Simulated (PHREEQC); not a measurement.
0.02 mol of Pyrite (FeS2) reacts with 1 kg of water holding 0.3 mmol/kgw NaHCO3 at 25 °C by the database's rate law, with log area 1.8 (m² per mol), exponents 0.67, 0.5 (O2) and -0.11 (H+). O2 is buffered at 0.21 atm. The system is closed to CO2. Precipitation was switched off in this run.

Base run: PHREEQC, ion-association model, phreeqc.dat. Each further column changes one thing. The table gives pH.

```
time (s)  base  surface area ten times larger
--------  ----  -----------------------------
3000      7.69                           6.75
7540      7.35                           6.20
11900     7.17                           5.68
30000     6.75                           3.94
75400     6.20                           3.45
119000    5.68                           3.29
300000    3.94                           3.00
754000    3.45                              …
1190000   3.29                              …
3000000   3.00                              …
```

**Question.** Some entries are withheld; supply them.

**Answer.** 
- 754000, surface area ten times larger: 2.74
- 1190000, surface area ten times larger: 2.60
- 3000000, surface area ten times larger: 2.34

In at least one series the solution becomes supersaturated in solids that the run did not let form, among them Fe(OH)3(a).
